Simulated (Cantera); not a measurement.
Input: 1 mol Fe, a varied amount of SO2, 3.9 mol CO, at 11.0 mbar.

Method: chemical equilibrium by Gibbs-energy minimisation in Cantera with the NASA 1993 tables (ideal gas, pure condensed phases). Candidate condensed phases: C, Fe, Fe(CO)5, FeO, FeS, FeSO4, FeS2, Fe2O3, Fe2(SO4)3, Fe3O4, S; 25 gas species. Metal and sulfide melt together well below either melting point, which pure phases cannot show. Mutual solubility and eutectic melting of coexisting phases are not modelled. The tables' stoichiometric FeO is somewhat more stable than real wüstite, so its field is too wide. FeO, FeS: taken at fixed stoichiometry. Rates play no part.

Stable condensed phases, one row left out:

```
T in K \ n(SO2) in mol
          0.3 0.35 0.41 0.48 0.56 0.65 0.76 0.89    1  1.2  1.4  1.6
   1523     A    A    A    A    B    B    B    B    B    B    B    B
   1473     A    A    A    A    B    B    B    B    B    B    B    B
   1373     A    A    A    A    B    B    B    B    B    C    C    C
   1323     D    A    A    A    B    B    B    B    B    C    C    C
   1273     D    A    A    A    B    B    B    B    B    C    C    C
   1223     D    A    A    A    B    B    B    B    B    C    C    C
   1173     D    A    A    A    B    B    B    B    B    C    C    C
   1123     D    A    A    A    A    B    B    B    B    C    C    C
```

A: Fe + FeO + FeS; B: FeO + FeS; C: FeS; D: Fe + FeS.

### Question
Give the row for 1423 K.

### Answer
0.3: Fe + FeO + FeS; 0.35: Fe + FeO + FeS; 0.41: Fe + FeO + FeS; 0.48: Fe + FeO + FeS; 0.56: FeO + FeS; 0.65: FeO + FeS; 0.76: FeO + FeS; 0.89: FeO + FeS; 1: FeO + FeS; 1.2: FeO + FeS; 1.4: FeO + FeS; 1.6: FeO + FeS.
